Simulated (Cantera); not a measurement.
Cantera run, input and output.

```python
import numpy as np
import cantera as ct

gas = ct.Solution("gri30.yaml")
gas.TPX = 500, 500000, {'C2H6': 1, 'O2': 2.06, 'N2': 22.6}
inlet = ct.Reservoir(gas, clone=True)
gas.equilibrate("HP")  # start burning
reactor = ct.IdealGasConstPressureReactor(gas, energy="on", clone=False)
exhaust = ct.Reservoir(gas, clone=True)
tau = [0.07, 0.024, 0.0084, 0.0029, 0.00099, 0.00034, 0.00012, 4e-05, 1.4e-05, 4.8e-06][0]
for a, b in ((inlet, reactor), (reactor, exhaust)):
    ct.MassFlowController(a, b, mdot=lambda t: reactor.mass / tau)
net = ct.ReactorNet([reactor])
show = ['C2H6', 'O2', 'CH2', 'C2H2', 'O']

rows = []
print(f"{'tau/s':>10s}{'T/K':>9s}" + "".join(f"{s:>11s}" for s in show))
for tau in [0.07, 0.024, 0.0084, 0.0029, 0.00099, 0.00034, 0.00012, 4e-05, 1.4e-05, 4.8e-06]:
    net.initial_time = 0.0
    net.advance(30 * tau)
    before = gas.X
    net.advance(40 * tau)
    drift = np.max(np.abs(gas.X - before) / (gas.X + 1e-9))
    rows.append([gas.T, *gas[show].X, drift])
    print(f"{tau:10.3e}{gas.T:9.1f}" + "".join(f"{x:11.3e}" for x in gas[show].X))
```

It prints:

```
     tau/s      T/K       C2H6         O2        CH2       C2H2          O
 7.000e-02   1240.5  6.781e-04  4.307e-03  5.146e-09  4.834e-04  1.174e-07
 2.400e-02   1191.1  1.717e-03  8.789e-03  5.276e-09  2.719e-04  1.863e-07
 8.400e-03    500.0  3.897e-02  8.028e-02  5.075e-36 -2.382e-18 -5.928e-33
 2.900e-03    500.0  3.897e-02  8.028e-02 -2.196e-37 -8.951e-22 -1.445e-35
 9.900e-04    500.0  3.897e-02  8.028e-02 -3.485e-40 -5.654e-23 -6.947e-35
 3.400e-04    500.0  3.897e-02  8.028e-02  1.711e-39 -3.571e-24 -1.220e-34
 1.200e-04    500.0  3.897e-02  8.028e-02  7.547e-41 -2.256e-25 -2.188e-37
 4.000e-05    500.0  3.897e-02  8.028e-02 -6.057e-41 -1.425e-26  2.032e-38
 1.400e-05    500.0  3.897e-02  8.028e-02 -9.815e-42 -9.001e-28  7.411e-39
 4.800e-06    500.0  3.897e-02  8.028e-02  2.818e-43 -5.686e-29  3.885e-39
```

Model: GRI-Mech 3.0 (53 species, 325 reactions), integrated in Cantera.
